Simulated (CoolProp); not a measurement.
Properties of CF3OCH3 (HFE-143m) at several states (Tc = 377.9 K, pc = 3.645 MPa, ω = 0.289).

Values from CoolProp's reference Helmholtz-energy equation of state, Akasaka 2012.

```json
[
 {"T (K)": "340.4", "p (MPa)": "0.0677", "phase": "gas", "Z": "0.9899", "cp (kJ/(kg K))": "0.9973", "cv (kJ/(kg K))": "0.9097", "Joule-Thomson coefficient (K/MPa)": "15.28"},
 {"T (K)": "357", "p (MPa)": "7.2", "phase": "liquid", "Z": "0.2623", "cp (kJ/(kg K))": "1.642", "cv (kJ/(kg K))": "1.060", "Joule-Thomson coefficient (K/MPa)": "0.4184"},
 {"T (K)": "327.6", "p (MPa)": "7.2", "phase": "liquid", "Z": "0.2555", "cp (kJ/(kg K))": "1.504", "cv (kJ/(kg K))": "1.021", "Joule-Thomson coefficient (K/MPa)": "0.03705"},
 {"T (K)": "399.4", "p (MPa)": "0.117", "phase": "gas", "Z": "0.9902", "cp (kJ/(kg K))": "1.094", "cv (kJ/(kg K))": "1.007", "Joule-Thomson coefficient (K/MPa)": "9.261"},
 {"T (K)": "265.4", "p (MPa)": "6.96", "phase": "liquid", "Z": "0.2598", "cp (kJ/(kg K))": "1.350", "cv (kJ/(kg K))": "0.9456", "Joule-Thomson coefficient (K/MPa)": "-0.2627"}
]
```
